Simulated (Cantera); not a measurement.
A closed system holds: 1 mol CHF3, 0.044 mol F2, 5.9 mol H2, at 2650 K and 50.3 Torr.

Cantera equilibrium calculation (NASA polynomials, part measured and part estimated; ideal gas, pure solids and liquids). Candidate condensed phases: C, C6H6, C7H8, C8H18; 95 gas species. The numbers say what is thermodynamically allowed, not how fast it happens.

Base state: H2 0.498, HF 0.363, H 0.128, C2H2 (acetylene) 0.00978, F 0.000282, C2H 0.000243, C4H2 7.96e-5, C3 6.68e-5 (mole fractions); condensed: C(graphite).

Question: What changes in the equilibrium state with this change: pressure from 50.3 Torr to 10.0 Torr?

Answer: 
```json
[
 {"species": "H2", "before": "0.498", "after": "0.397"},
 {"species": "HF", "before": "0.363", "after": "0.338"},
 {"species": "H", "before": "0.128", "after": "0.256"},
 {"species": "C", "before": "1.74e-5", "after": "8.72e-5"},
 {"species": "C2", "before": "6.33e-6", "after": "3.18e-5"},
 {"species": "C3", "before": "6.68e-5", "after": "0.000336"},
 {"species": "C(graphite), mol", "before": "0.825", "after": "0.835"}
]
```
